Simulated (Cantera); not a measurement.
## AlCl3 + N2 + H2 + H2O (aluminium nitride and oxide growth)

Feed: 1 mol AlCl3, 17 mol N2, 74 mol H2, a varied amount of H2O, at 13300 Pa.

Method: chemical equilibrium by Gibbs-energy minimisation in Cantera with the NASA 1993 tables (ideal gas, pure condensed phases). Candidate condensed phases: Al, AlCl3, AlN, Al2O3, H2O, NH4Cl; 45 gas species. Mutual solubility and eutectic melting of coexisting phases are not modelled. The tables' values for AlCl2 are old estimates. Gases not in the tables: Al(OH)3. Equilibrium is a limit: real reactors are often held back by kinetics, nucleation or transport.

Stable condensed phases:

```
T in K \ n(H2O) in mol
         1.1 1.3 1.6   2 2.5 3.1 3.8 4.7 5.8 7.2
   1623    A   A   A   A   A   A   A   A   A   A
   1573    A   A   A   A   A   A   A   A   A   A
   1523    B   A   A   A   A   A   A   A   A   A
   1473    B   A   A   A   A   A   A   A   A   A
   1423    B   A   A   A   A   A   A   A   A   A
   1373    B   B   A   A   A   A   A   A   A   A
   1323    B   B   A   A   A   A   A   A   A   A
   1273    B   B   A   A   A   A   A   A   A   A
   1223    B   B   A   A   A   A   A   A   A   A
   1173    B   B   A   A   A   A   A   A   A   A
```

A: Al2O3; B: AlN + Al2O3.
